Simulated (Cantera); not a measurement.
A freely propagating, adiabatic, planar premixed flame of C2H6 : O2 : N2 = 1 : 2.92 : 7.58 (molar parts), unburnt at 498 K and 143 Torr; mixture-averaged transport, grid criteria slope 0.08 and curve 0.16, no radiation.

Model: GRI-Mech 3.0 (53 species, 325 reactions), integrated in Cantera. Burning velocities carry a grid error of a few per cent, more on coarse grids.

Q: How do the results move with these cheaper or finer settings: unity-Lewis-number transport; multicomponent transport; multicomponent+Soret transport; grid criteria slope 0.5, curve 1; grid criteria slope 0.25, curve 0.5; grid criteria slope 0.03, curve 0.06?

A: 
| setting | laminar burning velocity | thermal thickness | peak x(HCN) | peak x(CH3) | grid points |
|---|---|---|---|---|---|
| as above | 178 cm/s | 1.03 mm | 1.65e-5 | 0.0101 | 150 |
| unity-Lewis-number transport | 118 cm/s | 1.28 mm | 1.37e-5 | 0.00598 | 155 |
| multicomponent transport | 178 cm/s | 1.05 mm | 1.66e-5 | 0.0101 | 150 |
| multicomponent+Soret transport | 176 cm/s | 1.04 mm | 1.63e-5 | 0.00989 | 150 |
| grid criteria slope 0.5, curve 1 | 189 cm/s | 1.15 mm | 1.68e-5 | 0.00971 | 52 |
| grid criteria slope 0.25, curve 0.5 | 183 cm/s | 1.08 mm | 1.67e-5 | 0.00992 | 71 |
| grid criteria slope 0.03, curve 0.06 | 176 cm/s | 1.02 mm | 1.65e-5 | 0.0101 | 383 |
The base run took about 9 core-seconds (a rough figure).
Unity Lewis numbers drop preferential diffusion, which matters most where H2 and H carry the flame; Soret adds thermal diffusion.
